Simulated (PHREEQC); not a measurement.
Part of a PHREEQC output (ion-association model, phreeqc.dat) (species under 1e-09 mol/kgw left out):

```
Initial solution 1.

-----------------------------Solution composition------------------------------

	Elements           Molality       Moles

	Cl                1.142e-01   1.142e-01
	K                 2.500e-04   2.500e-04
	Mg                5.700e-02   5.700e-02
	Na                7.200e-02   7.200e-02
	S(6)              3.600e-02   3.600e-02

----------------------------Description of solution----------------------------

                                       pH  =   6.691      Charge balance
                                       pe  =   4.000
    Specific Conductance (µS/cm,  25°C)  = 14087
                        Density (g/cm³)  =   1.00596
                               Volume (L)  =   1.00458
                        Activity of water  =   0.996
                 Ionic strength (mol/kgw)  =   2.113e-01
                       Mass of water (kg)  =   1.000e+00
                 Total alkalinity (eq/kg)  =  -1.549e-15
                       Temperature (°C)  =  25.00
                  Electrical balance (eq)  =   1.469e-10
 Percent error, 100*(Cat-|An|)/(Cat+|An|)  =   0.00
                               Iterations  =   6
                                  Total H  = 1.110124e+02
                                  Total O  = 5.565022e+01

----------------------------Distribution of species----------------------------

                                               Log       Log       Log    mole V
   Species          Molality    Activity  Molality  Activity     Gamma  cm³/mol

   H+              2.559e-07   2.036e-07    -6.592    -6.691    -0.099      0.00
   OH-             7.047e-08   4.950e-08    -7.152    -7.305    -0.153     -3.47
   H2O             5.551e+01   9.956e-01     1.744    -0.002     0.000     18.07
Cl            1.142e-01
   Cl-             1.142e-01   8.128e-02    -0.942    -1.090    -0.148     18.47
K             2.500e-04
   K+              2.416e-04   1.710e-04    -3.617    -3.767    -0.150      9.35
   KSO4-           8.388e-06   6.230e-06    -5.076    -5.206    -0.129     34.51
Mg            5.700e-02
   Mg+2            4.094e-02   1.387e-02    -1.388    -1.858    -0.470    -20.90
   MgSO4           1.606e-02   1.686e-02    -1.794    -1.773     0.021      5.84
   MgOH+           3.234e-07   2.463e-07    -6.490    -6.609    -0.118     (0)
Na            7.200e-02
   Na+             7.017e-02   5.229e-02    -1.154    -1.282    -0.128     -0.92
   NaSO4-          1.830e-03   1.359e-03    -2.738    -2.867    -0.129     17.68
S(6)          3.600e-02
   SO4-2           1.810e-02   5.186e-03    -1.742    -2.285    -0.543     16.13
   MgSO4           1.606e-02   1.686e-02    -1.794    -1.773     0.021      5.84
   NaSO4-          1.830e-03   1.359e-03    -2.738    -2.867    -0.129     17.68
   KSO4-           8.388e-06   6.230e-06    -5.076    -5.206    -0.129     34.51
   HSO4-           1.379e-07   1.027e-07    -6.860    -6.989    -0.128     40.66

------------------------------Saturation indices-------------------------------

  Phase               SI** log IAP   log K(298 K,   1 atm)

  H2(g)           -21.43    -24.53   -3.10  H2
  H2O(g)           -1.50     -0.00    1.50  H2O
  Halite           -3.94     -2.37    1.57  NaCl
  O2(g)           -40.43    -43.32   -2.89  O2
  Sylvite          -5.76     -4.86    0.90  KCl

**For a gas, SI = log10(fugacity). Fugacity = pressure * phi / 1 atm.
  For ideal gases, phi = 1.
```

What share of the Na does its main species hold, and what mean charge does dissolved Na carry?

Na+ holds 97 % of the Na; over all its species the charge per Na is 0.95.

Precipitation was switched off in this run. Species that the database lacks are ignored. Rows of some solids may be left out of the saturation table. The pe isn't typed and stays at its default of 4, so the indices of metals, sulfur and redox gases mean little.
